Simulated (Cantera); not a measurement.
**Reactions in the system F-H-K-N**

Standard-state values (1 bar) from the NASA 1993 polynomials, evaluated with Cantera. Values are per mole of reaction as written; species without (g) are pure solids or liquids, kept so even where they would boil at 1 bar.

3 KHF₂ + 2 NH₃(g) → 2 NF₃(g) + 3 K(g) + 9 H(g)

```tsv
T (K)	ΔH° (kJ)	ΔS° (J/K)	ΔG° (kJ)	log10 K
1875	4775.7	1221.5	2485.4	-69.24
1925	4774.0	1220.6	2424.4	-65.78
1975	4772.2	1219.7	2363.3	-62.50
2025	4770.4	1218.8	2302.4	-59.39
2075	4768.6	1217.9	2241.5	-56.42
2125	4766.7	1217.0	2180.6	-53.60
2175	4764.9	1216.1	2119.8	-50.91
2225	4763.0	1215.3	2059.0	-48.34
2275	4761.1	1214.4	1998.2	-45.88
```
